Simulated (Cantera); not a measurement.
An adiabatic, constant-volume homogeneous reactor starts with C₂H₄ : O₂ : N₂ = 1 : 9.09 : 34.2 (molar parts), at 1625 K and 2000000 Pa. Integrator tolerance rtol = 1e-08.

Detailed kinetics in Cantera: GRI-Mech 3.0 (53 species, 325 reactions). GRI-Mech 3.0 was tuned for natural gas; its chemistry of ethylene as a main component is partial and can be far from experiment. The pressure lies above the range GRI-Mech 3.0 was tuned for (to about 10 atm).

### Question
What does this change do: initial temperature 1625 to 1823 K?

### Answer
```csv
quantity,before,after
time of steepest temperature rise,2.76 µs,1.12 µs
temperature at 0.400 s,2533 K,2678 K
equilibrium temperature,2533 K,2678 K
x(C₂H₄) at 0.400 s,<1e-12 (gas-phase equilibrium <1e-12),<1e-12 (gas-phase equilibrium <1e-12)
x(O₂) at 0.400 s,0.127 (gas-phase equilibrium 0.127),0.124 (gas-phase equilibrium 0.124)
x(CH₄) at 0.400 s,<1e-12 (gas-phase equilibrium <1e-12),<1e-12 (gas-phase equilibrium <1e-12)
x(C₂H) at 0.400 s,<1e-12 (gas-phase equilibrium <1e-12),<1e-12 (gas-phase equilibrium <1e-12)
x(CH₃) at 0.400 s,<1e-12 (gas-phase equilibrium <1e-12),<1e-12 (gas-phase equilibrium <1e-12)
x(CH₂CO) at 0.400 s,<1e-12 (gas-phase equilibrium <1e-12),<1e-12 (gas-phase equilibrium <1e-12)
x(CO) at 0.400 s,0.000974 (gas-phase equilibrium 0.000974),0.00200 (gas-phase equilibrium 0.00200)
```

### Question
What does this change do: N2 34.2 to 89 parts?

### Answer
```tsv
quantity	before	after
time of steepest temperature rise	2.76 µs	4.44 µs
temperature at 0.400 s	2533 K	2080 K
equilibrium temperature	2533 K	2079 K
x(C₂H₄) at 0.400 s	<1e-12 (gas-phase equilibrium <1e-12)	<1e-12 (gas-phase equilibrium <1e-12)
x(O₂) at 0.400 s	0.127 (gas-phase equilibrium 0.127)	0.0589 (gas-phase equilibrium 0.0586)
x(CH₄) at 0.400 s	<1e-12 (gas-phase equilibrium <1e-12)	<1e-12 (gas-phase equilibrium <1e-12)
x(C₂H) at 0.400 s	<1e-12 (gas-phase equilibrium <1e-12)	<1e-12 (gas-phase equilibrium <1e-12)
x(CH₃) at 0.400 s	<1e-12 (gas-phase equilibrium <1e-12)	<1e-12 (gas-phase equilibrium <1e-12)
x(CH₂CO) at 0.400 s	<1e-12 (gas-phase equilibrium <1e-12)	<1e-12 (gas-phase equilibrium <1e-12)
x(CO) at 0.400 s	0.000974 (gas-phase equilibrium 0.000974)	4.14e-5 (gas-phase equilibrium 4.11e-5)
```
